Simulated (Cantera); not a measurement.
A closed system holds: 1 mol CCl4, 0.35 mol H2, equilibrated at 2323.15 K and 0.133 bar.

These are equilibrium values from Cantera (NASA tables, ideal gas, pure condensed phases), not measurements of a reactor. Candidate condensed phases: C, C6H6, C7H8, C8H18; 91 gas species. Rates play no part.

Base state: Cl 0.803, HCl 0.178, Cl2 0.0187, H 0.000142, C2Cl2 7.18e-5, H2 2.26e-5 (mole fractions); condensed: C(graphite).

What changes in the equilibrium state with this change: H2 from 0.35 to 3.4 mol?


```tsv
species	before	after
HCl	0.178	0.695
H2	2.26e-5	0.259
Cl	0.803	0.0293
Cl2	0.0187	2.49e-5
H	0.000142	0.0152
C2H2 (acetylene)	1.10e-7	0.00126
C2Cl2	7.18e-5	9.54e-8
C2HCl	7.26e-6	2.83e-5
C(graphite), mol	0.999	0.986
```

What changes in the equilibrium state with this change: H2 from 0.35 to 3.7 mol?


```
species             before    after
----------------  --------  -------
HCl                  0.178    0.661
H2                 2.26e-5    0.295
Cl                   0.803   0.0261
Cl2                 0.0187  1.97e-5
H                 0.000142   0.0162
C2H2 (acetylene)   1.10e-7  0.00143
C2Cl2              7.18e-5  7.57e-8
C2HCl              7.26e-6  2.70e-5
C(graphite), mol     0.999    0.983
```
